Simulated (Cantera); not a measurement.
Cantera with NASA thermochemical tables; ideal gases at 1 bar, condensed phases pure. Values are per mole of reaction as written; species without (g) are pure solids or liquids, kept so even where they would boil at 1 bar. The tables hold silica as quartz up to 1696 K and as liquid above; real silica melts near 1996 K as cristobalite.

2 SiO(g) = Si(g) + SiO₂

| T (K) | ΔH° (kJ) | ΔS° (J/K) | ΔG° (kJ) | log10 K | condensed phases |
|---|---|---|---|---|---|
| 1148 | -243.9 | -190.2 | -25.6 | 1.16 | SiO₂(β-quartz) |
| 1348 | -239.9 | -187.0 | 12.1 | -0.47 | SiO₂(β-quartz) |
| 1548 | -235.6 | -184.0 | 49.2 | -1.66 | SiO₂(β-quartz) |
| 1748 | … | … | … | … | SiO₂(condensed) |
| 1948 | -216.2 | -172.8 | 120.4 | -3.23 | SiO₂(condensed) |
| 2148 | … | … | … | … | SiO₂(l) |
| 2348 | -203.0 | -166.7 | 188.3 | -4.19 | SiO₂(l) |
| 2548 | … | … | … | … | SiO₂(l) |

What belongs in the gaps?


- 1748, ΔH° (kJ): -222.8
- 1748, ΔS° (J/K): -176.4
- 1748, ΔG° (kJ): 85.5
- 1748, log10 K: -2.56
- 2148, ΔH° (kJ): -209.6
- 2148, ΔS° (J/K): -169.6
- 2148, ΔG° (kJ): 154.7
- 2148, log10 K: -3.76
- 2548, ΔH° (kJ): -196.5
- 2548, ΔS° (J/K): -164.0
- 2548, ΔG° (kJ): 221.4
- 2548, log10 K: -4.54
